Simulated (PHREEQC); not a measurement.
Predominance of Mn at 25 °C: total Mn 3e-05 mol/kgw, Cl 0.00068, in an inert sodium salt; pH is set by adding NaOH or an inert acid, and the ionic strength runs from 0.0032 to 0.43 mol/kgw over the map. No CO2 enters from the air. The second axis is log10 of total C(4) in mol/kgw; Mn is present as Mn(2), closed to oxygen. Only these solids could form: Rhodochrosite, Pyrochroite.  Each point names the form that holds most of the Mn.

All values are PHREEQC results (ion-association model, wateq4f.dat), not measurements.

```
log total C(4) | pH from 1 to 9 in steps of 0.5
    -1 | A  A  A  A  A  A  A  A  A  A  C  B  B  B  B  B  B
  -1.5 | A  A  A  A  A  A  A  A  A  A  A  B  B  B  B  B  B
    -2 | A  A  A  A  A  A  A  A  A  A  A  A  B  B  B  B  B
  -2.5 | A  A  A  A  A  A  A  A  A  A  A  A  B  B  B  B  B
    -3 | A  A  A  A  A  A  A  A  A  A  A  A  A  B  B  B  B
  -3.5 | A  A  A  A  A  A  A  A  A  A  A  A  A  A  B  B  B
    -4 | A  A  A  A  A  A  A  A  A  A  A  A  A  A  A  B  B
  -4.5 | A  A  A  A  A  A  A  A  A  A  A  A  A  A  A  A  B
    -5 | A  A  A  A  A  A  A  A  A  A  A  A  A  A  A  A  A
  -5.5 | A  A  A  A  A  A  A  A  A  A  A  A  A  A  A  A  A
    -6 | A  A  A  A  A  A  A  A  A  A  A  A  A  A  A  A  A
  -6.5 | A  A  A  A  A  A  A  A  A  A  A  A  A  A  A  A  A
    -7 | A  A  A  A  A  A  A  A  A  A  A  A  A  A  A  A  A
```

Key: A = Mn+2, B = Rhodochrosite (solid), C = MnHCO3+.

Phases and species missing from the database can't appear, and slow reactions may keep a real system off this map.
